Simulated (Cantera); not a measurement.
Equilibrium for thermal oxidation and active oxidation of silicon: Si + N₂O + H₂ + O₂

Input: 1 mol Si, 3.3 mol N₂O, 260 mol H₂, 1.9 mol O₂.

Method: chemical equilibrium by Gibbs-energy minimisation in Cantera with the NASA 1993 tables (ideal gas, pure condensed phases). Candidate condensed phases: H₂O, Si, SiO₂, Si₂N₂O, Si₃N₄; 35 gas species. The tables hold silica as quartz up to 1696 K and as liquid above; real silica turns to tridymite and cristobalite and melts near 1996 K. Equilibrium is a limit: real reactors are often held back by kinetics, nucleation or transport.

Stable condensed phases:

```
T in K \ P in Pa
            0.10       1      10     100    1000   10000  100000 1000000
   1500        A       A       B       B       B       B       B       B
   1425        A       B       B       B       B       B       B       B
   1350        B       B       B       B       B       B       B       B
   1275        B       B       B       B       B       B       B       B
   1200        B       B       B       B       B       B       B       B
   1125        B       B       B       B       B       B       B       B
   1050        B       B       B       B       B       B       B       B
    975        B       B       B       B       B       B       B       B
    900        B       B       B       B       B       B       B       B
```

A: gas only; B: SiO₂.
